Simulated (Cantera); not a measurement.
Cantera run, input and output.

```python
import numpy as np
import cantera as ct

gas = ct.Solution("gri30.yaml")
gas.TPX = 400, 500000, {'C2H6': 1, 'O2': 3.18, 'N2': 12}
flame = ct.FreeFlame(gas, width=0.013)
flame.set_refine_criteria(ratio=3, slope=0.08, curve=0.16)
flame.transport_model = "unity-Lewis-number"
flame.solve(loglevel=0, auto=True)
z, T = flame.grid, flame.T
thick = (T[-1] - T[0]) / np.gradient(T, z).max()
show = ['C2H6', 'O2', 'HCN', 'H2O2', 'CO2', 'H2O']
print(f"laminar burning velocity  {flame.velocity[0] * 100:.3f} cm/s")
print(f"burnt temperature         {T[-1]:.1f} K")
print(f"thermal thickness         {thick * 1e3:.4f} mm")
print(f"grid points               {len(z)}")
z0 = z[flame.heat_release_rate.argmax()]
print(f"{'z/mm':>9s}{'T/K':>9s}{'u/(m/s)':>9s}" + "".join(f"{s:>11s}" for s in show))
rows = []
for k in (-3, -2, -1.5, -1, -0.5, -0.25, 0, 0.25, 0.5, 1, 2, 4, 8):
    zz = z0 + k * thick
    rows.append([k * thick, np.interp(zz, z, T), np.interp(zz, z, flame.velocity),
                 *(np.interp(zz, z, flame.X[gas.species_index(s)]) for s in show)])
    print(f"{rows[-1][0] * 1e3:9.3f}{rows[-1][1]:9.1f}{rows[-1][2]:9.3f}" + "".join(f"{x:11.3e}" for x in rows[-1][3:]))
```

Output:

```
laminar burning velocity  35.279 cm/s
burnt temperature         2333.1 K
thermal thickness         0.1094 mm
grid points               138
     z/mm      T/K  u/(m/s)       C2H6         O2        HCN       H2O2        CO2        H2O
   -0.328    400.8    0.353  6.177e-02  1.965e-01  4.278e-09  3.262e-07  2.104e-05  6.470e-05
   -0.219    406.0    0.358  6.155e-02  1.959e-01  3.415e-08  2.584e-06  1.680e-04  5.164e-04
   -0.164    422.5    0.373  6.083e-02  1.943e-01  1.286e-07  9.517e-06  6.326e-04  1.945e-03
   -0.109    527.5    0.468  5.620e-02  1.837e-01  7.382e-07  4.934e-05  3.631e-03  1.116e-02
   -0.055   1015.4    0.923  3.321e-02  1.310e-01  3.773e-06  1.604e-04  1.856e-02  5.701e-02
   -0.027   1457.7    1.357  1.232e-02  8.135e-02  6.733e-06  5.700e-05  3.304e-02  1.003e-01
    0.000   1891.8    1.794  3.772e-04  3.320e-02  9.931e-06  1.688e-06  5.023e-02  1.396e-01
    0.027   2065.3    1.955  1.488e-07  1.394e-02  6.030e-06  6.456e-07  6.442e-02  1.508e-01
    0.055   2131.2    2.009  3.811e-11  9.215e-03  2.069e-06  4.959e-07  7.207e-02  1.531e-01
    0.109   2201.3    2.064  5.082e-16  5.871e-03  3.034e-07  3.410e-07  7.835e-02  1.565e-01
    0.219   2261.1    2.110  1.725e-21  3.300e-03  1.839e-08  2.104e-07  8.279e-02  1.604e-01
    0.438   2300.5    2.140  9.735e-26  1.632e-03  8.513e-10  1.178e-07  8.573e-02  1.631e-01
    0.875   2322.1    2.157  1.908e-27  7.733e-04  2.734e-10  6.318e-08  8.734e-02  1.647e-01
```

Computed with Cantera and GRI-Mech 3.0 (53 species, 325 reactions). Unity Lewis numbers drop preferential diffusion, which matters most where H2 and H carry the flame. Burning velocities carry a grid error of a few per cent, more on coarse grids.
